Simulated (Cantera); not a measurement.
What does this Cantera script print?

```python
import numpy as np
import cantera as ct

gas_names = """
    C CH CH2 CH3 CH2OH CH3O CH4 CH3OH CN CO CO2 COOH C2 C2H CHCO,ketyl C2H2,acetylene C2H2,vinylidene
    CH2CO,ketene C2H3,vinyl CH3CN CH3CO,acetyl C2H4 C2H4O,ethylen CH3CHO,ethanal CH3COOH (HCOOH)2 C2H5
    C2H6 CH3OCH3 C2H5OH CCN CNC C2N2 C2O C3 C3H3,propargyl C3H4,allene C3H4,propyne C3H4,cyclo-
    C3H5,allyl C3H6,propylene C3H6,cyclo- C3H6O C3H7,n-propyl C3H7,i-propyl C3H8 C3H8O,1propanol
    C3H8O,2propanol C3O2 C4 C4H2 C4H4,1,3-cyclo- C4H6,butadiene C4H6,2-butyne C4H6,cyclo- C4H8,1-butene
    C4H8,cis2-buten C4H8,tr2-butene C4H8,isobutene C4H8,cyclo- (CH3COOH)2 C4H9,n-butyl C4H9,i-butyl
    C4H9,s-butyl C4H9,t-butyl C4H10,isobutane C4H10,n-butane C4N2 C5 C5H6,1,3cyclo- C5H8,cyclo-
    C5H10,1-pentene C5H10,cyclo- C5H11,pentyl C5H11,t-pentyl C5H12,n-pentane C5H12,i-pentane
    CH3C(CH3)2CH3 C6H2 C6H5,phenyl C6H5O,phenoxy C6H6 C6H5OH,phenol C6H10,cyclo- C6H12,1-hexene
    C6H12,cyclo- C6H13,n-hexyl C7H7,benzyl C7H8 C7H8O,cresol C7H14,1-heptene C7H15,n-heptyl
    C7H16,n-heptane C8H8,styrene C8H10,ethylbenz C8H16,1-octene C8H17,n-octyl C8H18,isooctane
    C8H18,n-octane C9H19,n-nonyl C10H8,naphthale C10H21,n-decyl C12H9,o-bipheny C12H10,bipheny H HCN HCO
    HCCN HNC HNCO HNO HNO2 HNO3 HO2 H2 HCHO,formaldehy HCOOH H2O H2O2 N NCO NH NH2 NH3 NH2OH NO NO2 NO3
    N2 N2H2 N2H4 N2O O OH O2 O3 Ti TiO TiO2
""".split()
cond_names = """
    C(gr) C6H6(L) C7H8(L) C8H18(L),n-octa H2O(s) H2O(L) Ti(a) Ti(b) Ti(L) TiC(s) TiC(L) TiN(s) TiN(L)
    TiO(a) TiO(b) TiO(L) TiO2(ru) TiO2(L) Ti2O3(a) Ti2O3(b) Ti2O3(L) Ti3O5(a) Ti3O5(b) Ti3O5(L) Ti4O7(s)
    Ti4O7(L)
""".split()


def load(file, names, dense=False):
    # The tables refer to 1 bar. Condensed volumes are neglected.
    table = {s.name: s for s in ct.Species.list_from_file(file)}
    out = []
    for n in names:
        d = dict(table[n].input_data)
        d["thermo"] = dict(d["thermo"], **{"reference-pressure": 1e5})
        if dense:
            d["equation-of-state"] = {"model": "constant-volume", "density": "1e6 g/cm^3"}
        out.append(ct.Species.from_dict(d))
    return out


gas = ct.Solution(thermo="ideal-gas", species=load("nasa_gas.yaml", gas_names))
cond = {s.name: ct.Solution(thermo="fixed-stoichiometry", species=[s], name=s.name)
        for s in load("nasa_condensed.yaml", cond_names, dense=True)}
atoms = {
    'Ti(NMe2)4': {'Ti': 1, 'C': 8, 'H': 24, 'N': 4},
    'H2O': {'H': 2, 'O': 1},
    'N2': {'N': 2},
}
top_T = {'C(gr)': 4500}  # K; cautious upper limits of use, not melting points


def equilibrate(T, P, feed):
    n = {}
    for name, mol in feed.items():
        for a, k in atoms[name].items():
            n[a] = n.get(a, 0.0) + k * mol
    gas.TPX = T, P, n
    mass = sum(n.values()) * gas.mean_molecular_weight
    gas.equilibrate("TP")
    valid = [c for c in cond.values() if c.min_temp <= T <= top_T.get(c.name, c.max_temp)]
    mix = ct.Mixture([(gas, mass / gas.mean_molecular_weight)] + [(c, 0.0) for c in valid])
    mix.T, mix.P = T, P
    mix.equilibrate("TP", solver="vcs", rtol=1e-11, max_steps=5000)
    return mix


results = []
feed = {'Ti(NMe2)4': 1, 'H2O': 7.3, 'N2': 12}  # mol
T = 1298  # K
P = 47000  # Pa
mix = equilibrate(T, P, feed)
results.append((T, P, feed, dict(zip(mix.species_names, mix.species_moles))))
x = sorted(zip(gas.X, gas.species_names), reverse=True)
print(f"T = {T:g} K  P = {P:g} Pa  gas = {mix.phase_moles(0):.4g} mol")
print("   x: " + "  ".join(f"{s} {v:.3e}" for v, s in x if v > 1e-05))
print("   condensed (mol): " + ("  ".join(f"{mix.phase(i).name} {mix.phase_moles(i):.4g}"
      for i in range(1, mix.n_phases) if mix.phase_moles(i) > 1e-12) or "none"))
```

Result:

```
T = 1298 K  P = 47000 Pa  gas = 39.4 mol
   x: H2 4.877e-01  N2 3.492e-01  CO 1.617e-01  CH4 8.905e-04  H2O 3.445e-04  HCN 8.384e-05  CO2 6.511e-05  NH3 1.183e-05
   condensed (mol): C(gr) 1.587  TiN(s) 0.4802  Ti4O7(s) 0.1299
```

Equilibrium computed with Cantera from the NASA thermochemical tables; the gas is ideal and each condensed phase is pure. The feed counts by its element totals alone. Mutual solubility and eutectic melting of coexisting phases are not modelled. TiN: taken at fixed stoichiometry. Condensed phases not in the tables: Magnéli phases beyond Ti4O7.
